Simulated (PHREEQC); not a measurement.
Part of a PHREEQC output (ion-association model, phreeqc.dat) (species under 1e-09 mol/kgw left out):

```
Initial solution 1.

-----------------------------Solution composition------------------------------

	Elements           Molality       Moles

	B                 1.860e-05   1.860e-05
	Ca                2.820e-03   2.820e-03
	Cl                3.120e-03   3.120e-03
	Cu(2)             2.830e-05   2.830e-05
	K                 3.460e-04   3.460e-04
	Mg                3.290e-04   3.290e-04
	Mn(2)             1.550e-04   1.550e-04
	Na                3.390e-03   3.390e-03
	S(6)              7.960e-03   7.960e-03
	Zn                1.470e-06   1.470e-06

----------------------------Description of solution----------------------------

                                       pH  =   2.370
                                       pe  =   9.500
    Specific Conductance (µS/cm,  20°C)  = 2634
                        Density (g/cm³)  =   0.99915
                               Volume (L)  =   1.00195
                        Activity of water  =   1.000
                 Ionic strength (mol/kgw)  =   2.293e-02
                       Mass of water (kg)  =   1.000e+00
                 Total alkalinity (eq/kg)  =  -6.229e-03
                       Temperature (°C)  =  20.00
                  Electrical balance (eq)  =  -2.408e-03
 Percent error, 100*(Cat-|An|)/(Cat+|An|)  =  -8.17
                               Iterations  =   4
                                  Total H  = 1.110187e+02
                                  Total O  = 5.553811e+01

----------------------------Distribution of species----------------------------

                                               Log       Log       Log    mole V
   Species          Molality    Activity  Molality  Activity     Gamma  cm³/mol

   H+              4.819e-03   4.266e-03    -2.317    -2.370    -0.053      0.00
   H2O             5.551e+01   9.996e-01     1.744    -0.000     0.000     18.05
B             1.860e-05
   H3BO3           1.860e-05   1.870e-05    -4.730    -4.728     0.002     38.83
Ca            2.820e-03
   Ca+2            2.129e-03   1.221e-03    -2.672    -2.913    -0.242    -17.87
   CaSO4           6.702e-04   6.737e-04    -3.174    -3.172     0.002      7.30
   CaHSO4+         2.039e-05   1.764e-05    -4.691    -4.754    -0.063     (0)
Cl            3.120e-03
   Cl-             3.119e-03   2.689e-03    -2.506    -2.570    -0.065     18.01
   MnCl+           8.681e-07   7.537e-07    -6.061    -6.123    -0.061     -4.36
   CuCl+           7.834e-08   6.762e-08    -7.106    -7.170    -0.064      2.14
   ZnCl+           3.900e-09   3.367e-09    -8.409    -8.473    -0.064    -19.18
Cu(2)         2.830e-05
   Cu+2            2.064e-05   1.199e-05    -4.685    -4.921    -0.236    -26.25
   CuSO4           7.579e-06   7.619e-06    -5.120    -5.118     0.002     12.42
   CuCl+           7.834e-08   6.762e-08    -7.106    -7.170    -0.064      2.14
K             3.460e-04
   K+              3.390e-04   2.920e-04    -3.470    -3.535    -0.065      8.94
   KSO4-           6.957e-06   6.053e-06    -5.158    -5.218    -0.060     34.07
Mg            3.290e-04
   Mg+2            2.379e-04   1.381e-04    -3.624    -3.860    -0.236    -21.31
   MgSO4           9.111e-05   9.160e-05    -4.040    -4.038     0.002      5.63
Mn(2)         1.550e-04
   Mn+2            1.185e-04   6.882e-05    -3.926    -4.162    -0.236    -19.41
   MnSO4           3.562e-05   3.581e-05    -4.448    -4.446     0.002     24.92
   MnCl+           8.681e-07   7.537e-07    -6.061    -6.123    -0.061     -4.36
Na            3.390e-03
   Na+             3.338e-03   2.895e-03    -2.477    -2.538    -0.062     -1.59
   NaSO4-          5.206e-05   4.530e-05    -4.283    -4.344    -0.060     14.90
S(6)          7.960e-03
   SO4-2           5.686e-03   3.224e-03    -2.245    -2.492    -0.246     14.23
   HSO4-           1.390e-03   1.202e-03    -2.857    -2.920    -0.063     40.01
   CaSO4           6.702e-04   6.737e-04    -3.174    -3.172     0.002      7.30
   MgSO4           9.111e-05   9.160e-05    -4.040    -4.038     0.002      5.63
   NaSO4-          5.206e-05   4.530e-05    -4.283    -4.344    -0.060     14.90
   MnSO4           3.562e-05   3.581e-05    -4.448    -4.446     0.002     24.92
   CaHSO4+         2.039e-05   1.764e-05    -4.691    -4.754    -0.063     (0)
   CuSO4           7.579e-06   7.619e-06    -5.120    -5.118     0.002     12.42
   KSO4-           6.957e-06   6.053e-06    -5.158    -5.218    -0.060     34.07
   ZnSO4           4.210e-07   4.232e-07    -6.376    -6.373     0.002     22.58
   Zn(SO4)2-2      2.061e-08   1.153e-08    -7.686    -7.938    -0.252    -17.04
Zn            1.470e-06
   Zn+2            1.025e-06   5.822e-07    -5.989    -6.235    -0.245    -24.68
   ZnSO4           4.210e-07   4.232e-07    -6.376    -6.373     0.002     22.58
   Zn(SO4)2-2      2.061e-08   1.153e-08    -7.686    -7.938    -0.252    -17.04
   ZnCl+           3.900e-09   3.367e-09    -8.409    -8.473    -0.064    -19.18

------------------------------Saturation indices-------------------------------

  Phase               SI** log IAP   log K(293 K,   1 atm)

  Gypsum           -0.82     -5.41   -4.58  CaSO4:2H2O
  H2(g)           -23.78    -26.87   -3.09  H2
  H2O(g)           -1.63     -0.00    1.63  H2O
  Halite           -6.67     -5.11    1.57  NaCl
  Hausmannite     -36.82     25.47   62.29  Mn3O4
  Manganite       -12.89     12.45   25.34  MnOOH
  O2(g)           -37.43    -40.29   -2.85  O2
  Pyrochroite     -14.62      0.58   15.20  Mn(OH)2
  Pyrolusite      -17.88     24.32   42.19  MnO2:H2O
  Sylvite          -6.98     -6.11    0.87  KCl
  Zn(OH)2(e)      -13.00     -1.50   11.50  Zn(OH)2

**For a gas, SI = log10(fugacity). Fugacity = pressure * phi / 1 atm.
  For ideal gases, phi = 1.
```

What share of the Cu does its main species hold, and what mean charge does dissolved Cu carry?

Cu+2 holds 73 % of the Cu; over all its species the charge per Cu is 1.46.

Precipitation was switched off in this run. Rows of some solids may be left out of the saturation table.
